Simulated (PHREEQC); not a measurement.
Cooling-tower water: an equilibrium model

Synthetic water in mg/kgw, 20 °C, pH 8.06, pe 12.8:

| constituent | mg/kgw |
|---|---|
| Na | 238 |
| K | 0.258 |
| Ca | 194 |
| Mg | 178 |
| Cl | 1090 |
| S(6) as SO4 | 155 |
| Alkalinity as HCO3 | 50.3 |
| Si as SiO2 | 2.46 |

Na is adjusted to close the charge balance.
Valence states are taken as typed.

All values are PHREEQC results (ion-association model, wateq4f.dat), not measurements.

Q: Give the saturation index SI = log(IAP/K) of SiO2(a) (SiO2), Halite (NaCl), Magnesite (MgCO3), Chalcedony (SiO2), before anything precipitates. Which could form?

A: SiO2(a) -1.64; Halite -5.23; Magnesite -0.05; Chalcedony -0.78. All of them are undersaturated. (pH 8.06.)
